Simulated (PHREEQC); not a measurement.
Part of a PHREEQC output (ion-association model, phreeqc.dat) (species under 1e-09 mol/kgw left out):

```
Initial solution 1.

-----------------------------Solution composition------------------------------

	Elements           Molality       Moles

	B                 5.400e-04   5.400e-04
	Cu(2)             2.500e-01   2.500e-01
	S(6)              2.500e-01   2.500e-01

----------------------------Description of solution----------------------------

                                       pH  =   4.459      Charge balance
                                       pe  =   4.000
    Specific Conductance (µS/cm,  20°C)  = 14573
                        Density (g/cm³)  =   1.03746
                               Volume (L)  =   1.00238
                        Activity of water  =   0.994
                 Ionic strength (mol/kgw)  =   4.686e-01
                       Mass of water (kg)  =   1.000e+00
                 Total alkalinity (eq/kg)  =  -1.529e-14
                       Temperature (°C)  =  20.00
                  Electrical balance (eq)  =  -1.263e-13
 Percent error, 100*(Cat-|An|)/(Cat+|An|)  =  -0.00
                               Iterations  =  14
                                  Total H  = 1.110144e+02
                                  Total O  = 5.650799e+01

----------------------------Distribution of species----------------------------

                                               Log       Log       Log    mole V
   Species          Molality    Activity  Molality  Activity     Gamma  cm³/mol

   H+              4.528e-05   3.477e-05    -4.344    -4.459    -0.115      0.00
   H2O             5.551e+01   9.937e-01     1.744    -0.003     0.000     18.05
B             5.400e-04
   H3BO3           5.400e-04   6.015e-04    -3.268    -3.221     0.047     38.83
   H2BO3-          1.236e-08   9.073e-09    -7.908    -8.042    -0.134     (0)
Cu(2)         2.500e-01
   CuSO4           1.328e-01   1.479e-01    -0.877    -0.830     0.047     12.42
   Cu+2            1.171e-01   3.007e-02    -0.932    -1.522    -0.590    -25.47
   Cu2(OH)2+2      6.728e-05   1.951e-05    -4.172    -4.710    -0.538     (0)
   CuOH+           1.308e-05   8.594e-06    -4.883    -5.066    -0.182     (0)
   Cu(OH)2         4.607e-07   5.132e-07    -6.337    -6.290     0.047     (0)
S(6)          2.500e-01
   CuSO4           1.328e-01   1.479e-01    -0.877    -0.830     0.047     12.42
   SO4-2           1.171e-01   2.495e-02    -0.931    -1.603    -0.671     16.15
   HSO4-           1.033e-04   7.581e-05    -3.986    -4.120    -0.134     40.46

------------------------------Saturation indices-------------------------------

  Phase               SI** log IAP   log K(293 K,   1 atm)

  H2(g)           -16.96    -20.05   -3.09  H2
  H2O(g)           -1.64     -0.00    1.63  H2O
  O2(g)           -51.08    -53.94   -2.85  O2

**For a gas, SI = log10(fugacity). Fugacity = pressure * phi / 1 atm.
  For ideal gases, phi = 1.
```

**Question.** What share of the S does its main species hold, and what mean charge does dissolved S carry?

**Answer.** CuSO4 holds 53 % of the S; over all its species the charge per S is -0.94.

No solid was allowed to form. Complexes and solids missing from the database can't appear. Rows of some solids may be left out of the saturation table. The pe isn't typed and stays at its default of 4, so the indices of metals, sulfur and redox gases mean little.
